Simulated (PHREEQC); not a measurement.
Predominance of Mn at 25 °C: total Mn 2e-05 mol/kgw, in an inert sodium salt; pH is set by adding NaOH or an inert acid, and the ionic strength runs from 0.10 to 0.24 mol/kgw over the map. No CO2 enters from the air. The second axis is pe, inside the stability field of water, with full redox equilibrium. Only these solids could form: Pyrochroite, Pyrolusite, Manganite, Hausmannite, Bixbyite.  Each point names the form that holds most of the Mn.

Computed with PHREEQC (ion-association model, wateq4f.dat).

Which form predominates at each of these points? (1) pH 13, pe -10 (Eh -0.59 V); (2) pH 1, pe 17 (Eh 1.01 V); (3) pH 10, pe 8 (Eh 0.47 V); (4) pH 13, pe -2.5 (Eh -0.15 V); (5) pH 12, pe -1 (Eh -0.06 V); (6) pH 4, pe 6.5 (Eh 0.38 V).

(1) Pyrochroite (solid); (2) Mn+2; (3) Pyrolusite (solid); (4) Hausmannite (solid); (5) Hausmannite (solid); (6) Mn+2.

Phases and species missing from the database can't appear, and slow reactions may keep a real system off this map.
